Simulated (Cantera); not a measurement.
An adiabatic, constant-pressure homogeneous reactor starts with CH4 : O2 : N2 = 1 : 4.55 : 17.1 (molar parts), at 1100 K and 1.78 atm.

Detailed kinetics in Cantera: GRI-Mech 3.0 (53 species, 325 reactions).

One state of this run: T (K) = 2026; x CH4 = <1e-12; x O2 = 0.109; x CH2O = <1e-12; x H2O2 = 7.83e-8; x C2H4 = <1e-12. x: mole fraction; the columns are a selection and need not sum to one.

Problem. Which value of t (s) does it belong to?
A. 0.00277
B. 0.000180
C. 10.0
D. 0.0108

Solution. C, 10.0
